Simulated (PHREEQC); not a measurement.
PHREEQC input (ion-association model, wateq4f.dat):

```
SOLUTION 1
  temp 25
  units mol/kgw
  pH 7 charge
  Br 0.0012
  N(5) 0.016
  Na 0.016
END
```

Output (species under 1e-12 mol/kgw left out):

```
Initial solution 1.

-----------------------------Solution composition------------------------------

	Elements           Molality       Moles

	Br                1.200e-03   1.200e-03
	N(5)              1.600e-02   1.600e-02
	Na                1.600e-02   1.600e-02

----------------------------Description of solution----------------------------

                                       pH  =   2.969      Charge balance
                                       pe  =   4.000
                        Activity of water  =   0.999
                 Ionic strength (mol/kgw)  =   1.720e-02
                       Mass of water (kg)  =   1.000e+00
                 Total alkalinity (eq/kg)  =  -1.200e-03
                       Temperature (°C)  =  25.00
                  Electrical balance (eq)  =  -5.237e-12
 Percent error, 100*(Cat-|An|)/(Cat+|An|)  =  -0.00
                               Iterations  =   5
                                  Total H  = 1.110136e+02
                                  Total O  = 5.555422e+01

----------------------------Distribution of species----------------------------

                                               Log       Log       Log    mole V
   Species          Molality    Activity  Molality  Activity     Gamma  cm³/mol

   H+              1.200e-03   1.074e-03    -2.921    -2.969    -0.048      0.00
   OH-             1.065e-11   9.316e-12   -10.973   -11.031    -0.058     (0)
   H2O             5.551e+01   9.994e-01     1.744    -0.000     0.000     18.07
Br            1.200e-03
   Br-             1.200e-03   1.054e-03    -2.921    -2.977    -0.057     (0)
N(5)          1.600e-02
   NO3-            1.600e-02   1.396e-02    -1.796    -1.855    -0.059     (0)
Na            1.600e-02
   Na+             1.600e-02   1.407e-02    -1.796    -1.852    -0.056     (0)

------------------------------Saturation indices-------------------------------

  Phase               SI** log IAP   log K(298 K,   1 atm)

  H2(g)           -13.94    -17.09   -3.15  H2
  H2O(g)           -1.51     -0.00    1.51  H2O
  O2(g)           -55.31    -58.20   -2.89  O2

**For a gas, SI = log10(fugacity). Fugacity = pressure * phi / 1 atm.
  For ideal gases, phi = 1.
```

This is a speciation only: nothing precipitates in the calculation. Species that the database lacks are ignored. Rows of some solids may be left out of the saturation table. The pe isn't typed and stays at its default of 4, so the indices of metals, sulfur and redox gases mean little.
